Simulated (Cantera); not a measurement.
Dilute partial oxidation

A perfectly stirred reactor is fed with C2H6 : O2 : N2 = 0.0064 : 0.025 : 1 (molar parts), at 4.50 bar; it is held at 1400 K, and followed from long to short residence time.

Cantera simulation using GRI-Mech 3.0 (53 species, 325 reactions); the numbers are that mechanism's predictions, not measurements. The temperature is held fixed by assumption; the heat of reaction is taken as removed at once.

| τ (s) | x C2H6 | x O2 | x HCN | x H2 | x O | x NO2 | x HCO |
|---|---|---|---|---|---|---|---|
| 13 | 6.86e-8 | 0.00252 | 1.02e-9 | 2.48e-6 | 4.96e-7 | 1.17e-8 | 1.53e-11 |
| 5.7 | 1.22e-7 | 0.00252 | 1.97e-9 | 4.17e-6 | 8.11e-7 | 1.48e-8 | 3.57e-11 |
| 2.5 | 2.17e-7 | 0.00253 | 3.71e-9 | 7.03e-6 | 1.34e-6 | 1.73e-8 | 8.45e-11 |
| 1.1 | 3.79e-7 | 0.00254 | 6.63e-9 | 1.19e-5 | 2.21e-6 | 1.81e-8 | 2.03e-10 |
| 0.47 | 6.71e-7 | 0.00257 | 1.12e-8 | 2.05e-5 | 3.74e-6 | 1.67e-8 | 5.15e-10 |
| 0.21 | 1.14e-6 | 0.00261 | 1.78e-8 | 3.41e-5 | 6.12e-6 | 1.40e-8 | 1.26e-9 |
| 0.090 | 1.98e-6 | 0.00268 | 3.08e-8 | 5.77e-5 | 1.01e-5 | 1.14e-8 | 3.30e-9 |
| 0.039 | 3.41e-6 | 0.00281 | 6.02e-8 | 9.59e-5 | 1.62e-5 | 1.01e-8 | 8.51e-9 |
| 0.017 | 5.97e-6 | 0.00303 | 1.24e-7 | 0.000156 | 2.45e-5 | 9.48e-9 | 2.15e-8 |
| 0.0075 | 1.08e-5 | 0.00342 | 2.41e-7 | 0.000252 | 3.41e-5 | 8.79e-9 | 5.21e-8 |
| 0.0033 | 2.14e-5 | 0.00418 | 4.08e-7 | 0.000418 | 4.19e-5 | 7.32e-9 | 1.20e-7 |
x: mole fraction; the columns are a selection and need not sum to one.
